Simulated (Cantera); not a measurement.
What does this Cantera script print?

```python
import numpy as np
import cantera as ct

gas_names = """
    C CCL CCL2 CCL3 CCL4 CH CHCL CHCL3 CH2 CH2CL2 CH3 CH3CL CH4 C2 C2CL2 C2CL4 C2CL6 C2H C2HCL
    C2H2,acetylene C2H2,vinylidene C2H3,vinyl C2H4 C2H5 C2H6 C3 C3H3,propargyl C3H4,allene C3H4,propyne
    C3H4,cyclo- C3H5,allyl C3H6,propylene C3H6,cyclo- C3H7,n-propyl C3H7,i-propyl C3H8 C4 C4H2
    C4H4,1,3-cyclo- C4H6,butadiene C4H6,2-butyne C4H6,cyclo- C4H8,1-butene C4H8,cis2-buten
    C4H8,tr2-butene C4H8,isobutene C4H8,cyclo- C4H9,n-butyl C4H9,i-butyl C4H9,s-butyl C4H9,t-butyl
    C4H10,isobutane C4H10,n-butane C5 C5H6,1,3cyclo- C5H8,cyclo- C5H10,1-pentene C5H10,cyclo-
    C5H11,pentyl C5H11,t-pentyl C5H12,n-pentane C5H12,i-pentane CH3C(CH3)2CH3 C6H2 C6H5,phenyl C6H6
    C6H10,cyclo- C6H12,1-hexene C6H12,cyclo- C6H13,n-hexyl C7H7,benzyl C7H8 C7H14,1-heptene
    C7H15,n-heptyl C7H16,n-heptane C8H8,styrene C8H10,ethylbenz C8H16,1-octene C8H17,n-octyl
    C8H18,isooctane C8H18,n-octane C9H19,n-nonyl C10H8,naphthale C10H21,n-decyl C12H9,o-bipheny
    C12H10,bipheny CL CL2 H HCL H2
""".split()
cond_names = """
    C(gr) C6H6(L) C7H8(L) C8H18(L),n-octa
""".split()


def load(file, names, dense=False):
    # The tables refer to 1 bar. Condensed volumes are neglected.
    table = {s.name: s for s in ct.Species.list_from_file(file)}
    out = []
    for n in names:
        d = dict(table[n].input_data)
        d["thermo"] = dict(d["thermo"], **{"reference-pressure": 1e5})
        if dense:
            d["equation-of-state"] = {"model": "constant-volume", "density": "1e6 g/cm^3"}
        out.append(ct.Species.from_dict(d))
    return out


gas = ct.Solution(thermo="ideal-gas", species=load("nasa_gas.yaml", gas_names))
cond = {s.name: ct.Solution(thermo="fixed-stoichiometry", species=[s], name=s.name)
        for s in load("nasa_condensed.yaml", cond_names, dense=True)}
atoms = {
    'CCl4': {'C': 1, 'CL': 4},
    'HCl': {'H': 1, 'CL': 1},
}
top_T = {'C(gr)': 4500}  # K; cautious upper limits of use, not melting points


def equilibrate(T, P, feed):
    n = {}
    for name, mol in feed.items():
        for a, k in atoms[name].items():
            n[a] = n.get(a, 0.0) + k * mol
    gas.TPX = T, P, n
    mass = sum(n.values()) * gas.mean_molecular_weight
    gas.equilibrate("TP")
    valid = [c for c in cond.values() if c.min_temp <= T <= top_T.get(c.name, c.max_temp)]
    mix = ct.Mixture([(gas, mass / gas.mean_molecular_weight)] + [(c, 0.0) for c in valid])
    mix.T, mix.P = T, P
    mix.equilibrate("TP", solver="vcs", rtol=1e-11, max_steps=5000)
    return mix


results = []
feed = {'CCl4': 1, 'HCl': 1.3}  # mol
P = 2.6  # Pa
for T in [925, 975, 1025, 1075, 1125, 1175, 1225, 1275, 1325, 1375, 1425]:
    mix = equilibrate(T, P, feed)
    results.append((T, P, feed, dict(zip(mix.species_names, mix.species_moles))))
    x = sorted(zip(gas.X, gas.species_names), reverse=True)
    print(f"T = {T:g} K  P = {P:g} Pa  gas = {mix.phase_moles(0):.4g} mol")
    print("   x: " + "  ".join(f"{s} {v:.3e}" for v, s in x if v > 0.0001))
    print("   condensed (mol): " + ("  ".join(f"{mix.phase(i).name} {mix.phase_moles(i):.4g}"
          for i in range(1, mix.n_phases) if mix.phase_moles(i) > 1e-12) or "none"))
```

Output:

```
T = 925 K  P = 2.6 Pa  gas = 3.329 mol
   x: CL2 5.920e-01  HCL 3.905e-01  CL 1.746e-02
   condensed (mol): C(gr) 1
T = 975 K  P = 2.6 Pa  gas = 3.366 mol
   x: CL2 5.745e-01  HCL 3.862e-01  CL 3.936e-02
   condensed (mol): C(gr) 1
T = 1025 K  P = 2.6 Pa  gas = 3.439 mol
   x: CL2 5.412e-01  HCL 3.780e-01  CL 8.072e-02
   condensed (mol): C(gr) 1
T = 1075 K  P = 2.6 Pa  gas = 3.569 mol
   x: CL2 4.850e-01  HCL 3.642e-01  CL 1.507e-01
   condensed (mol): C(gr) 1
T = 1125 K  P = 2.6 Pa  gas = 3.782 mol
   x: CL2 4.014e-01  HCL 3.437e-01  CL 2.549e-01
   condensed (mol): C(gr) 1
T = 1175 K  P = 2.6 Pa  gas = 4.09 mol
   x: CL 3.862e-01  HCL 3.179e-01  CL2 2.959e-01
   condensed (mol): C(gr) 1
T = 1225 K  P = 2.6 Pa  gas = 4.459 mol
   x: CL 5.198e-01  HCL 2.915e-01  CL2 1.886e-01
   condensed (mol): C(gr) 1
T = 1275 K  P = 2.6 Pa  gas = 4.801 mol
   x: CL 6.252e-01  HCL 2.708e-01  CL2 1.040e-01
   condensed (mol): C(gr) 1
T = 1325 K  P = 2.6 Pa  gas = 5.038 mol
   x: CL 6.900e-01  HCL 2.580e-01  CL2 5.193e-02
   condensed (mol): C(gr) 1
T = 1375 K  P = 2.6 Pa  gas = 5.171 mol
   x: CL 7.237e-01  HCL 2.514e-01  CL2 2.495e-02
   condensed (mol): C(gr) 1
T = 1425 K  P = 2.6 Pa  gas = 5.237 mol
   x: CL 7.397e-01  HCL 2.482e-01  CL2 1.205e-02
   condensed (mol): C(gr) 1
```

These are equilibrium values from Cantera (NASA tables, ideal gas, pure condensed phases), not measurements of a reactor.
